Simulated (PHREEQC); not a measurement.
Consider water at 80 °C with 44 mmol/kgw HF, 23 mmol/kgw NaF and 0.15 mmol/kgw (NH4)2SiF6. Closed to the air; pH follows from the charge balance.

Equilibrium calculation in PHREEQC: ion-association model, phreeqc.dat.

**Question.** Give the saturation index SI = log(IAP/K) of Quartz (SiO2), Chalcedony (SiO2), before anything precipitates. Which could form?

**Answer.** Quartz -5.41; Chalcedony -5.70. All of them are undersaturated. (pH 3.27.)

Away from 25 °C the constants follow the database's enthalpies or fits; those with neither stay at their 25 °C values. SiF6-2 is the database's only silicon fluoride.
